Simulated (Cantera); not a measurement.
A Cantera script and its output.

```python
import numpy as np
import cantera as ct

gas = ct.Solution("gri30.yaml")
gas.TPX = 375, 43000, {'C2H4': 1, 'O2': 1.88, 'N2': 7.05}
inlet = ct.Reservoir(gas, clone=True)
gas.equilibrate("HP")  # start burning
reactor = ct.IdealGasConstPressureReactor(gas, energy="on", clone=False)
exhaust = ct.Reservoir(gas, clone=True)
tau = [0.08, 0.042, 0.022, 0.012, 0.0061, 0.0032, 0.0017, 0.00089, 0.00047, 0.00025, 0.00013, 6.8e-05, 3.6e-05][0]
for a, b in ((inlet, reactor), (reactor, exhaust)):
    ct.MassFlowController(a, b, mdot=lambda t: reactor.mass / tau)
net = ct.ReactorNet([reactor])
show = ['C2H4', 'O2', 'CH2', 'NO', 'CH4', 'HCN', 'H2O']

rows = []
print(f"{'tau/s':>10s}{'T/K':>9s}" + "".join(f"{s:>11s}" for s in show))
for tau in [0.08, 0.042, 0.022, 0.012, 0.0061, 0.0032, 0.0017, 0.00089, 0.00047, 0.00025, 0.00013, 6.8e-05, 3.6e-05]:
    net.initial_time = 0.0
    net.advance(30 * tau)
    before = gas.X
    net.advance(40 * tau)
    drift = np.max(np.abs(gas.X - before) / (gas.X + 1e-9))
    rows.append([gas.T, *gas[show].X, drift])
    print(f"{tau:10.3e}{gas.T:9.1f}" + "".join(f"{x:11.3e}" for x in gas[show].X))
```

Result:

```
     tau/s      T/K       C2H4         O2        CH2         NO        CH4        HCN        H2O
 8.000e-02   2151.7  3.991e-06  1.103e-04  9.786e-07  2.875e-04  5.424e-06  1.516e-05  1.118e-01
 4.200e-02   2142.8  6.525e-06  1.661e-04  1.528e-06  2.983e-04  6.296e-06  2.242e-05  1.113e-01
 2.200e-02   2133.3  1.091e-05  2.501e-04  2.410e-06  3.027e-04  7.736e-06  3.308e-05  1.108e-01
 1.200e-02   2124.4  1.809e-05  3.693e-04  3.761e-06  3.020e-04  1.004e-05  4.801e-05  1.104e-01
 6.100e-03   2114.8  3.282e-05  5.827e-04  6.346e-06  2.962e-04  1.456e-05  7.351e-05  1.101e-01
 3.200e-03   2105.5  5.967e-05  9.315e-04  1.068e-05  2.850e-04  2.218e-05  1.093e-04  1.100e-01
 1.700e-03   2094.7  1.100e-04  1.532e-03  1.793e-05  2.662e-04  3.474e-05  1.533e-04  1.101e-01
 8.900e-04   2078.8  2.110e-04  2.637e-03  3.014e-05  2.348e-04  5.526e-05  1.931e-04  1.105e-01
 4.700e-04   2052.4  4.136e-04  4.648e-03  4.899e-05  1.887e-04  8.649e-05  2.025e-04  1.108e-01
 2.500e-04   2005.0  8.566e-04  8.505e-03  7.631e-05  1.290e-04  1.374e-04  1.678e-04  1.107e-01
 1.300e-04   1896.4  2.275e-03  1.814e-02  1.129e-04  5.525e-05  2.759e-04  9.038e-05  1.077e-01
 6.800e-05    375.0  1.007e-01  1.893e-01 -5.453e-34  8.194e-22  1.109e-18  9.562e-21  3.307e-17
 3.600e-05    375.0  1.007e-01  1.893e-01 -1.236e-36  3.927e-24  5.315e-21  4.583e-23  1.585e-19
```

Cantera simulation using GRI-Mech 3.0 (53 species, 325 reactions); the numbers are that mechanism's predictions, not measurements. GRI-Mech 3.0 was tuned for natural gas; its chemistry of ethylene as a main component is partial and can be far from experiment.
